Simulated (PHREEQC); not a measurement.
PHREEQC input (Pitzer model, pitzer.dat):

```
SOLUTION 1
  temp 10
  units mol/kgw
  pH 7 charge
  Cl 0.28
  Ca 0.14
  S(6) 0.000312
  Na 6.4e-05
  Mg 0.00028
END
```

Output (species under 1e-12 mol/kgw left out):

```
Initial solution 1.

-----------------------------Solution composition------------------------------

	Elements           Molality       Moles

	Ca                1.400e-01   1.400e-01
	Cl                2.800e-01   2.800e-01
	Mg                2.800e-04   2.800e-04
	Na                6.400e-05   6.400e-05
	S(6)              3.120e-04   3.120e-04

----------------------------Description of solution----------------------------

                                       pH  =   7.132      Charge balance
                                       pe  =   4.000
    Specific Conductance (µS/cm,  10°C)  = 16773
                        Density (g/cm³)  =   1.01267
                               Volume (L)  =   1.00287
                        Activity of water  =   0.994
                 Ionic strength (mol/kgw)  =   4.212e-01
                       Mass of water (kg)  =   1.000e+00
                 Total alkalinity (eq/kg)  =  -4.358e-18
                       Temperature (°C)  =  10.00
                  Electrical balance (eq)  =  -7.298e-14
 Percent error, 100*(Cat-|An|)/(Cat+|An|)  =  -0.00
                               Iterations  =  10
                         Gamma iterations  =   4
                      Osmotic coefficient  =   0.85758
                         Density of water  =   0.99970
                                  Total H  = 1.110124e+02
                                  Total O  = 5.550746e+01

----------------------------Distribution of species----------------------------

                                                    MacInnes  MacInnes
                                MacInnes       Log       Log       Log    mole V
   Species          Molality    Activity  Molality  Activity     Gamma  cm³/mol

   H+              9.274e-08   7.385e-08    -7.033    -7.132    -0.099      0.00
   OH-             9.242e-08   3.958e-08    -7.034    -7.403    -0.368     -4.05
   H2O             5.551e+01   9.935e-01     1.744    -0.003     0.000     18.02
Ca            1.400e-01
   Ca+2            1.400e-01   4.015e-02    -0.854    -1.396    -0.542    -17.41
Cl            2.800e-01
   Cl-             2.800e-01   1.847e-01    -0.553    -0.734    -0.181     17.89
Mg            2.800e-04
   Mg+2            2.800e-04   8.463e-05    -3.553    -4.072    -0.520    -20.20
   MgOH+           4.790e-10   4.453e-10    -9.320    -9.351    -0.032     (0)
Na            6.400e-05
   Na+             6.400e-05   4.724e-05    -4.194    -4.326    -0.132     -1.60
S(6)          3.120e-04
   SO4-2           3.120e-04   2.611e-05    -3.506    -4.583    -1.077     15.07
   HSO4-           1.684e-10   1.225e-10    -9.774    -9.912    -0.138     39.39

------------------------------Saturation indices-------------------------------

  Phase               SI** log IAP   log K(283 K,   1 atm)

  Bischofite      -10.34     -5.56    4.78  MgCl2:6H2O
  Brucite          -7.81    -18.88  -11.07  Mg(OH)2
  Epsomite         -6.71     -8.68   -1.97  MgSO4:7H2O
  Glauberite      -13.96    -19.21   -5.26  Na2Ca(SO4)2
  Gypsum           -1.38     -5.99   -4.60  CaSO4:2H2O
  H2O(g)           -1.91     -0.00    1.91  H2O
  Halite           -6.60     -5.06    1.54  NaCl
  Hexahydrite      -7.15     -8.67   -1.53  MgSO4:6H2O
  Kieserite        -8.62     -8.66   -0.04  MgSO4:H2O
  Leonhardite      -7.78     -8.67   -0.89  MgSO4:4H2O
  MgCl2_2H2O      -21.42     -5.55   15.87  MgCl2:2H2O
  MgCl2_4H2O      -12.83     -5.55    7.28  MgCl2:4H2O
  Mirabilite      -11.29    -13.26   -1.97  Na2SO4:10H2O
  Pentahydrite     -7.38     -8.67   -1.28  MgSO4:5H2O
  Portlandite     -11.01    -16.20   -5.19  Ca(OH)2
  Thenardite      -13.01    -13.23   -0.23  Na2SO4

**For a gas, SI = log10(fugacity). Fugacity = pressure * phi / 1 atm.
  For ideal gases, phi = 1.
```

This is a speciation only: nothing precipitates in the calculation. Constants without temperature data keep their 25 °C values here. Rows of some solids may be left out of the saturation table. The pe isn't typed and stays at its default of 4, so the indices of metals, sulfur and redox gases mean little. Solids whose constants lack an enthalpy keep their 25 °C log K in the table.
